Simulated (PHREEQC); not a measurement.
PHREEQC input (ion-association model, phreeqc.dat):

```
SOLUTION 1
  temp 80
  units mmol/kgw
  pH 7 charge
END
USE solution 1
INCREMENTAL_REACTIONS true
KINETICS 1
  Quartz
    -formula SiO2
    -m0 0.28
    -parms 99 1
  -steps 6000 3510 5590 8800 14000 22100 35100 55900 88000 140000 221000 351000 559000 880000 1.4e+06 2.21e+06
  -cvode true
EQUILIBRIUM_PHASES 1
  O2(g) -0.68 10
SELECTED_OUTPUT 1
  -reset false
  -pH true
  -pe true
  -ionic_strength true
  -water true
  -kinetic_reactants Quartz
  -totals Si
  -molalities H+ H4SiO4 OH- O2 H3SiO4- H2SiO4-2
  -saturation_indices Quartz
PRINT
  -reset false
END
```

Selected output (columns that matter, 16 of 16 rows; time (s) added in front):

```
time (s)	pH	mu	Si	m_H+	m_H4SiO4	m_OH-	si_Quartz	k_Quartz	dk_Quartz
6000	6.2939	5.0875e-07	9.6309e-07	5.0875e-07	9.6198e-07	5.0764e-07	-2.7202	0.28	-9.6309e-07
9510	6.2936	5.0907e-07	1.5257e-06	5.0907e-07	1.5239e-06	5.0732e-07	-2.5204	0.28	-5.6258e-07
15100	6.2932	5.0959e-07	2.4203e-06	5.0959e-07	2.4175e-06	5.0681e-07	-2.32	0.28	-8.9463e-07
23900	6.2925	5.1039e-07	3.8254e-06	5.1039e-07	3.821e-06	5.0601e-07	-2.1212	0.28	-1.4051e-06
37900	6.2914	5.1167e-07	6.0528e-06	5.1167e-07	6.0459e-06	5.0474e-07	-1.9219	0.27999	-2.2274e-06
60000	6.2897	5.1367e-07	9.5487e-06	5.1367e-07	9.5379e-06	5.0278e-07	-1.7239	0.27999	-3.496e-06
95100	6.2871	5.1679e-07	1.5051e-05	5.1679e-07	1.5034e-05	4.9974e-07	-1.5263	0.27998	-5.5023e-06
151000	6.283	5.2166e-07	2.3688e-05	5.2166e-07	2.3662e-05	4.9508e-07	-1.3293	0.27998	-8.6373e-06
239000	6.2769	5.2907e-07	3.6979e-05	5.2907e-07	3.6938e-05	4.8816e-07	-1.1359	0.27996	-1.329e-05
379000	6.2678	5.4024e-07	5.7372e-05	5.4024e-07	5.731e-05	4.7807e-07	-0.9451	0.27994	-2.0393e-05
600000	6.255	5.5648e-07	8.7776e-05	5.5648e-07	8.7684e-05	4.6414e-07	-0.7604	0.27991	-3.0404e-05
951000	6.2376	5.7923e-07	0.00013188	5.7923e-07	0.00013175	4.4592e-07	-0.5836	0.27987	-4.4107e-05
1.51e+06	6.2157	6.0922e-07	0.00019271	6.0922e-07	0.00019253	4.2399e-07	-0.4189	0.27981	-6.0831e-05
2.39e+06	6.191	6.4488e-07	0.00026904	6.4488e-07	0.0002688	4.0057e-07	-0.2739	0.27973	-7.6328e-05
3.79e+06	6.1665	6.8237e-07	0.00035394	6.8237e-07	0.00035364	3.7859e-07	-0.1548	0.27965	-8.4895e-05
6e+06	6.1465	7.1444e-07	0.00043038	7.1444e-07	0.00043003	3.6161e-07	-0.0699	0.27957	-7.6442e-05
```

At this temperature some constants are extrapolated from 25 °C, and those without enthalpy data are left unchanged.
